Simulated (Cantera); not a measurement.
Feed: 1 mol CF4, 0.61 mol CH4, at 2427 °C and 26000 Pa.

These are equilibrium values from Cantera (NASA tables, ideal gas, pure condensed phases), not measurements of a reactor. Candidate condensed phases: C, C6H6, C7H8, C8H18; 95 gas species. Gases not in the tables: C2F6 and larger saturated fluorocarbons. Rates play no part.

Question: What is the equilibrium state?

Answer: x(HF): 0.712
x(CF2): 0.138
x(F): 0.131
x(CF4): 0.00802
x(CF): 0.00751
x(CF3): 0.00355
x(H): 0.000229
x(C3): 3.38e-5
x(C2F2): 3.00e-5
n(C(graphite)): 1.07 mol
gas amount: 3.423 mol
